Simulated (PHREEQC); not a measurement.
Part of a PHREEQC output (ion-association model, phreeqc.dat) (species under 1e-09 mol/kgw left out):

```
Initial solution 1.

-----------------------------Solution composition------------------------------

	Elements           Molality       Moles

	Cl                3.980e-01   3.980e-01
	F                 8.200e-05   8.200e-05
	Mn(2)             8.700e-03   8.700e-03
	Na                1.808e-02   1.808e-02
	S(6)              8.700e-03   8.700e-03
	Zn                1.900e-01   1.900e-01

----------------------------Description of solution----------------------------

                                       pH  =   4.878      Charge balance
                                       pe  =   4.000
    Specific Conductance (µS/cm,  25°C)  = 28094
                        Density (g/cm³)  =   1.02209
                               Volume (L)  =   1.00604
                        Activity of water  =   0.990
                 Ionic strength (mol/kgw)  =   5.198e-01
                       Mass of water (kg)  =   1.000e+00
                 Total alkalinity (eq/kg)  =  -7.408e-16
                       Temperature (°C)  =  25.00
                  Electrical balance (eq)  =  -4.097e-11
 Percent error, 100*(Cat-|An|)/(Cat+|An|)  =  -0.00
                               Iterations  =   8
                                  Total H  = 1.110125e+02
                                  Total O  = 5.554104e+01

----------------------------Distribution of species----------------------------

                                               Log       Log       Log    mole V
   Species          Molality    Activity  Molality  Activity     Gamma  cm³/mol

   H+              1.735e-05   1.324e-05    -4.761    -4.878    -0.117      0.00
   OH-             1.203e-09   7.569e-10    -8.920    -9.121    -0.201     -2.89
   H2O             5.551e+01   9.903e-01     1.744    -0.004     0.000     18.07
Cl            3.980e-01
   Cl-             3.499e-01   2.265e-01    -0.456    -0.645    -0.189     18.70
   ZnCl+           2.975e-02   1.926e-02    -1.527    -1.715    -0.189    -15.42
   ZnCl2           4.052e-03   4.567e-03    -2.392    -2.340     0.052    102.03
   MnCl+           2.107e-03   1.430e-03    -2.676    -2.845    -0.168     -2.81
   ZnCl3-          1.793e-03   1.160e-03    -2.747    -2.935    -0.189     13.60
   ZnCl4-2         6.210e-04   1.317e-04    -3.207    -3.880    -0.673    149.45
   MnCl2           1.254e-04   1.414e-04    -3.902    -3.850     0.052     85.89
   ZnOHCl          1.572e-05   1.772e-05    -4.804    -4.752     0.052     (0)
   MnCl3-          1.299e-05   8.818e-06    -4.886    -5.055    -0.168     45.31
F             8.200e-05
   F-              5.825e-05   3.666e-05    -4.235    -4.436    -0.201     -0.67
   ZnF+            2.228e-05   1.636e-05    -4.652    -4.786    -0.134     (0)
   HF              6.460e-07   7.282e-07    -6.190    -6.138     0.052     12.50
   MnF+            5.793e-07   3.932e-07    -6.237    -6.405    -0.168     (0)
   NaF             2.418e-07   2.726e-07    -6.617    -6.565     0.052      7.26
Mn(2)         8.700e-03
   Mn+2            6.279e-03   1.550e-03    -2.202    -2.810    -0.608    -16.62
   MnCl+           2.107e-03   1.430e-03    -2.676    -2.845    -0.168     -2.81
   MnSO4           1.751e-04   1.973e-04    -3.757    -3.705     0.052     22.54
   MnCl2           1.254e-04   1.414e-04    -3.902    -3.850     0.052     85.89
   MnCl3-          1.299e-05   8.818e-06    -4.886    -5.055    -0.168     45.31
   MnF+            5.793e-07   3.932e-07    -6.237    -6.405    -0.168     (0)
   MnOH+           4.390e-09   2.979e-09    -8.358    -8.526    -0.168     (0)
Na            1.808e-02
   Na+             1.801e-02   1.292e-02    -1.744    -1.889    -0.144     -0.62
   NaSO4-          6.721e-05   4.635e-05    -4.173    -4.334    -0.161     20.22
   NaF             2.418e-07   2.726e-07    -6.617    -6.565     0.052      7.26
S(6)          8.700e-03
   ZnSO4           4.704e-03   5.302e-03    -2.328    -2.276     0.052     21.71
   SO4-2           3.541e-03   7.159e-04    -2.451    -3.145    -0.694     17.11
   MnSO4           1.751e-04   1.973e-04    -3.757    -3.705     0.052     22.54
   Zn(SO4)2-2      1.061e-04   3.085e-05    -3.974    -4.511    -0.537     -6.67
   NaSO4-          6.721e-05   4.635e-05    -4.173    -4.334    -0.161     20.22
   HSO4-           1.255e-06   9.217e-07    -5.901    -6.035    -0.134     40.88
Zn            1.900e-01
   Zn+2            1.489e-01   3.159e-02    -0.827    -1.500    -0.673    -24.19
   ZnCl+           2.975e-02   1.926e-02    -1.527    -1.715    -0.189    -15.42
   ZnSO4           4.704e-03   5.302e-03    -2.328    -2.276     0.052     21.71
   ZnCl2           4.052e-03   4.567e-03    -2.392    -2.340     0.052    102.03
   ZnCl3-          1.793e-03   1.160e-03    -2.747    -2.935    -0.189     13.60
   ZnCl4-2         6.210e-04   1.317e-04    -3.207    -3.880    -0.673    149.45
   Zn(SO4)2-2      1.061e-04   3.085e-05    -3.974    -4.511    -0.537     -6.67
   ZnF+            2.228e-05   1.636e-05    -4.652    -4.786    -0.134     (0)
   ZnOHCl          1.572e-05   1.772e-05    -4.804    -4.752     0.052     (0)
   ZnOH+           3.528e-06   2.590e-06    -5.453    -5.587    -0.134     (0)
   Zn(OH)2         1.973e-09   2.224e-09    -8.705    -8.653     0.052     (0)

------------------------------Saturation indices-------------------------------

  Phase               SI** log IAP   log K(298 K,   1 atm)

  H2(g)           -17.80    -20.91   -3.10  H2
  H2O(g)           -1.51     -0.00    1.50  H2O
  Halite           -4.10     -2.53    1.57  NaCl
  Hausmannite     -22.45     38.58   61.03  Mn3O4
  Manganite        -9.52     15.82   25.34  MnOOH
  O2(g)           -47.68    -50.58   -2.89  O2
  Pyrochroite      -8.26      6.94   15.20  Mn(OH)2
  Pyrolusite      -16.69     24.69   41.38  MnO2:H2O
  Zn(OH)2(e)       -3.25      8.25   11.50  Zn(OH)2

**For a gas, SI = log10(fugacity). Fugacity = pressure * phi / 1 atm.
  For ideal gases, phi = 1.
```

Task: What share of the F does its main species hold, and what mean charge does dissolved F carry?

Result: F- holds 71 % of the F; over all its species the charge per F is -0.43.

Precipitation was switched off in this run. Rows of some solids may be left out of the saturation table. The pe isn't typed and stays at its default of 4, so the indices of metals, sulfur and redox gases mean little. The printed conductance leaves out ions that have no diffusion coefficient in the database.
